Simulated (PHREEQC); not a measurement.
PHREEQC input (ion-association model, wateq4f.dat):

```
SOLUTION_MASTER_SPECIES
  An  An-  0  An  62.0  # stands for a non-complexing anion
SOLUTION_SPECIES
  An- = An-
    -log_k 0
    -gamma 3.0 0
PHASES
  Fix_H+
    H+ = H+
    -log_k 0
SOLUTION 1
  temp 25
  units mmol/kgw
  pH 7 charge
  F 0.0055
  Na 5.0055
  S(6) 0.011
  Cu(2) 0.011
  An 5
END
SELECTED_OUTPUT 1
  -reset false
  -pH true
  -pe true
  -ionic_strength true
  -water true
  -totals Cu F Na S Cu(1) Cu(2) S(-2) S(6)
  -molalities Hfo_wOH Hfo_wOH2+ Hfo_wO- Hfo_sOH Hfo_sOH2+ Hfo_sO- Hfo_wF Hfo_wOHF- Hfo_wSO4- Hfo_wOHSO4-2
    Hfo_sOCu+ Hfo_wOCu+
  -saturation_indices Tenorite Brochantite Antlerite Mirabilite Chalcanthite CuF2:2H2O
USER_PUNCH 1
  -headings sigma psi
  10 PUNCH EDL("sigma", "Hfo"), EDL("psi", "Hfo")
PRINT
  -reset false
USE solution 1
SURFACE 1
  Hfo_wOH 0.000426966 600 0.19
  Hfo_sOH 1.06742e-05
EQUILIBRIUM_PHASES 1
  Fix_H+ -4 HAn 10
    -force_equality true
  O2(g) -0.68 10
END
# ... the last block is repeated for the other 16 points of pH, with NaOH or the acid as the point needs
```

Selected output (columns that matter, 12 of 17 rows; pH added in front):

```
pH	mu	Cu	F	Na	S	m_Hfo_wOH	si_Tenorite	si_Brochantite	si_Antlerite	si_Mirabilite	si_Chalcanthite	si_CuF2:2H2O	sigma	psi
4	0.0052465	1.0783e-05	2.9996e-07	0.0050055	3.1323e-09	0.00018571	-4.7167	-20.375	-16.228	-12.203	-11.105	-13.775	0.1717	0.1901
4.5	0.0051407	9.6279e-06	4.8759e-07	0.0050055	1.0675e-08	0.00023385	-3.7648	-17.032	-13.837	-11.666	-10.617	-13.326	0.12253	0.17332
5.5	0.0050478	1.9274e-06	1.6381e-06	0.0050055	2.1427e-07	0.00029097	-2.464	-12.524	-10.629	-10.361	-10.012	-12.938	0.055844	0.13363
6	0.0050297	3.2404e-07	2.7724e-06	0.0050055	1.1256e-06	0.00030472	-2.2466	-11.933	-10.256	-9.6397	-10.073	-13.261	0.03563	0.11104
7	0.0050239	1.3076e-08	4.7643e-06	0.0050074	9.0369e-06	0.00032228	-2.052	-12.25	-10.768	-8.7347	-10.974	-14.595	0.013054	0.063349
7.5	0.0050335	9.3286e-09	5.2155e-06	0.0050193	1.0708e-05	0.00032418	-2.0033	-12.982	-11.548	-8.6591	-11.852	-15.468	0.0064717	0.036739
8.5	0.0050433	9.7999e-09	5.4667e-06	0.0050346	1.0996e-05	0.00032379	-1.9492	-14.754	-13.374	-8.6451	-13.786	-17.373	-0.0031963	-0.019258
9	0.0050541	1.0483e-08	5.4888e-06	0.0050487	1.1e-05	0.0003229	-1.9192	-15.634	-14.284	-8.6428	-14.756	-18.34	-0.0087694	-0.047132
10	0.0051634	1.3533e-08	5.4986e-06	0.00517	1.1e-05	0.00031699	-1.8083	-17.192	-15.953	-8.6242	-16.647	-20.228	-0.029023	-0.10019
10.5	0.0054091	1.7305e-08	5.4995e-06	0.0054269	1.1e-05	0.00030805	-1.7021	-17.77	-16.638	-8.5866	-17.544	-21.123	-0.048001	-0.12421
11.5	0.008605	5.045e-08	5.4999e-06	0.0086696	1.1e-05	0.0002468	-1.2459	-17.98	-17.304	-8.2303	-19.122	-22.684	-0.12695	-0.16194
12	0.016573	1.7989e-07	5.4999e-06	0.016686	1.1e-05	0.00016466	-0.72	-16.938	-16.788	-7.7511	-19.659	-23.19	-0.20735	-0.17028
```

Complexes and solids missing from the database can't appear. The database's constant for dissolved Cu(OH)2 is higher than later reviews accept.
